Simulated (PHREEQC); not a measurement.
Part of a PHREEQC output (ion-association model, wateq4f.dat) (species under 1e-09 mol/kgw left out):

```
Initial solution 1.

-----------------------------Solution composition------------------------------

	Elements           Molality       Moles

	F                 1.500e-02   1.500e-02
	Na                1.760e-02   1.760e-02
	P                 8.800e-03   8.800e-03

----------------------------Description of solution----------------------------

                                       pH  =   3.860      Charge balance
                                       pe  =   4.000
                        Activity of water  =   0.999
                 Ionic strength (mol/kgw)  =   1.770e-02
                       Mass of water (kg)  =   1.000e+00
                 Total alkalinity (eq/kg)  =  -6.200e-03
                       Temperature (°C)  =  88.00
                  Electrical balance (eq)  =   4.109e-18
 Percent error, 100*(Cat-|An|)/(Cat+|An|)  =   0.00
                               Iterations  =   9
                                  Total H  = 1.110362e+02
                                  Total O  = 5.554142e+01

----------------------------Distribution of species----------------------------

                                               Log       Log       Log    mole V
   Species          Molality    Activity  Molality  Activity     Gamma  cm³/mol

   H+              1.566e-04   1.379e-04    -3.805    -3.860    -0.055      0.00
   OH-             2.895e-09   2.482e-09    -8.538    -8.605    -0.067     (0)
   H2O             5.551e+01   9.993e-01     1.744    -0.000     0.000     18.64
F             1.500e-02
   F-              8.951e-03   7.674e-03    -2.048    -2.115    -0.067     (0)
   HF              5.553e-03   5.576e-03    -2.255    -2.254     0.002     (0)
   HF2-            2.081e-04   1.784e-04    -3.682    -3.749    -0.067     (0)
   NaF             6.650e-05   6.677e-05    -4.177    -4.175     0.002     (0)
   H2F2            6.539e-06   6.566e-06    -5.184    -5.183     0.002     (0)
Na            1.760e-02
   Na+             1.753e-02   1.512e-02    -1.756    -1.820    -0.064     (0)
   NaF             6.650e-05   6.677e-05    -4.177    -4.175     0.002     (0)
   NaHPO4-         1.512e-07   1.310e-07    -6.820    -6.883    -0.062     (0)
P             8.800e-03
   H2PO4-          8.515e-03   7.377e-03    -2.070    -2.132    -0.062     (0)
   H3PO4           2.774e-04   2.785e-04    -3.557    -3.555     0.002     (0)
   HPO4-2          7.954e-06   4.445e-06    -5.099    -5.352    -0.253     (0)
   NaHPO4-         1.512e-07   1.310e-07    -6.820    -6.883    -0.062     (0)

------------------------------Saturation indices-------------------------------

  Phase               SI** log IAP   log K(361 K,   1 atm)

  H2(g)           -15.72    -19.10   -3.37  H2
  H2O(g)           -0.16     -0.00    0.16  H2O
  O2(g)           -34.29    -37.40   -3.11  O2

**For a gas, SI = log10(fugacity). Fugacity = pressure * phi / 1 atm.
  For ideal gases, phi = 1.
```

### Question
What share of the F does its main species hold, and what mean charge does dissolved F carry?

### Answer
F- holds 60 % of the F; over all its species the charge per F is -0.61.

Precipitation was switched off in this run. Complexes and solids missing from the database can't appear. H3PO4, which wateq4f.dat lacks, is added to it with the constant of phreeqc.dat. Constants without temperature data keep their 25 °C values here. Rows of some solids may be left out of the saturation table. The pe isn't typed and stays at its default of 4, so the indices of metals, sulfur and redox gases mean little. Solids whose constants lack an enthalpy keep their 25 °C log K in the table.
